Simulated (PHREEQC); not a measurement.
Part of a PHREEQC output (ion-association model, phreeqc.dat) (species under 1e-09 mol/kgw left out):

```
Initial solution 1.

-----------------------------Solution composition------------------------------

	Elements           Molality       Moles

	B                 9.800e-05   9.800e-05
	Cl                1.200e-01   1.200e-01
	Cu(2)             3.200e-03   3.200e-03
	F                 3.920e-04   3.920e-04
	Na                1.200e-01   1.200e-01
	S(6)              3.200e-03   3.200e-03

----------------------------Description of solution----------------------------

                                       pH  =   3.626      Charge balance
                                       pe  =   4.000
    Specific Conductance (µS/cm,  25°C)  = 12906
                        Density (g/cm³)  =   1.00250
                               Volume (L)  =   1.00503
                        Activity of water  =   0.996
                 Ionic strength (mol/kgw)  =   1.307e-01
                       Mass of water (kg)  =   1.000e+00
                 Total alkalinity (eq/kg)  =  -3.920e-04
                       Temperature (°C)  =  25.00
                  Electrical balance (eq)  =   5.936e-15
 Percent error, 100*(Cat-|An|)/(Cat+|An|)  =   0.00
                               Iterations  =   9
                                  Total H  = 1.110131e+02
                                  Total O  = 5.551931e+01

----------------------------Distribution of species----------------------------

                                               Log       Log       Log    mole V
   Species          Molality    Activity  Molality  Activity     Gamma  cm³/mol

   H+              2.902e-04   2.364e-04    -3.537    -3.626    -0.089      0.00
   H2O             5.551e+01   9.958e-01     1.744    -0.002     0.000     18.07
B             9.800e-05
   H3BO3           9.792e-05   1.009e-04    -4.009    -3.996     0.013     39.23
   BF2(OH)2-       6.535e-08   5.010e-08    -7.185    -7.300    -0.115     (0)
   BF(OH)3-        1.160e-08   8.895e-09    -7.935    -8.051    -0.115     (0)
   BF3OH-          3.767e-09   2.888e-09    -8.424    -8.539    -0.115     (0)
Cl            1.200e-01
   Cl-             1.197e-01   8.940e-02    -0.922    -1.049    -0.127     18.38
   CuCl+           3.207e-04   2.405e-04    -3.494    -3.619    -0.125      1.01
   CuCl2           1.120e-05   1.155e-05    -4.951    -4.938     0.013     31.02
   CuCl3-          4.884e-09   3.662e-09    -8.311    -8.436    -0.125     (0)
Cu(2)         3.200e-03
   Cu+2            2.694e-03   9.995e-04    -2.570    -3.000    -0.431    -25.88
   CuCl+           3.207e-04   2.405e-04    -3.494    -3.619    -0.125      1.01
   CuSO4           1.684e-04   1.736e-04    -3.774    -3.761     0.013     13.09
   CuCl2           1.120e-05   1.155e-05    -4.951    -4.938     0.013     31.02
   CuF+            5.254e-06   4.028e-06    -5.280    -5.395    -0.115     (0)
   CuOH+           5.615e-08   4.211e-08    -7.251    -7.376    -0.125     (0)
   CuCl3-          4.884e-09   3.662e-09    -8.311    -8.436    -0.125     (0)
   Cu2(OH)2+2      2.246e-09   7.758e-10    -8.649    -9.110    -0.462     (0)
F             3.920e-04
   F-              2.989e-04   2.214e-04    -3.525    -3.655    -0.130     -1.00
   HF              7.617e-05   7.850e-05    -4.118    -4.105     0.013     12.50
   NaF             1.138e-05   1.172e-05    -4.944    -4.931     0.013      7.26
   CuF+            5.254e-06   4.028e-06    -5.280    -5.395    -0.115     (0)
   HF2-            8.700e-08   6.669e-08    -7.060    -7.176    -0.115     22.37
   BF2(OH)2-       6.535e-08   5.010e-08    -7.185    -7.300    -0.115     (0)
   BF(OH)3-        1.160e-08   8.895e-09    -7.935    -8.051    -0.115     (0)
   BF3OH-          3.767e-09   2.888e-09    -8.424    -8.539    -0.115     (0)
Na            1.200e-01
   Na+             1.195e-01   9.201e-02    -0.923    -1.036    -0.113     -1.04
   NaSO4-          5.079e-04   3.922e-04    -3.294    -3.407    -0.112     16.74
   NaF             1.138e-05   1.172e-05    -4.944    -4.931     0.013      7.26
S(6)          3.200e-03
   SO4-2           2.498e-03   8.505e-04    -2.602    -3.070    -0.468     15.76
   NaSO4-          5.079e-04   3.922e-04    -3.294    -3.407    -0.112     16.74
   CuSO4           1.684e-04   1.736e-04    -3.774    -3.761     0.013     13.09
   HSO4-           2.550e-05   1.955e-05    -4.594    -4.709    -0.115     40.58

------------------------------Saturation indices-------------------------------

  Phase               SI** log IAP   log K(298 K,   1 atm)

  H2(g)           -15.30    -18.40   -3.10  H2
  H2O(g)           -1.50     -0.00    1.50  H2O
  Halite           -3.65     -2.08    1.57  NaCl
  O2(g)           -52.69    -55.58   -2.89  O2

**For a gas, SI = log10(fugacity). Fugacity = pressure * phi / 1 atm.
  For ideal gases, phi = 1.
```

**Question.** What share of the Cu does its main species hold, and what mean charge does dissolved Cu carry?

**Answer.** Cu+2 holds 84 % of the Cu; over all its species the charge per Cu is 1.79.

No solid was allowed to form. Species that the database lacks are ignored. Real BF4- forms and hydrolyses slowly; the run takes it at equilibrium. Rows of some solids may be left out of the saturation table. The pe isn't typed and stays at its default of 4, so the indices of metals, sulfur and redox gases mean little.
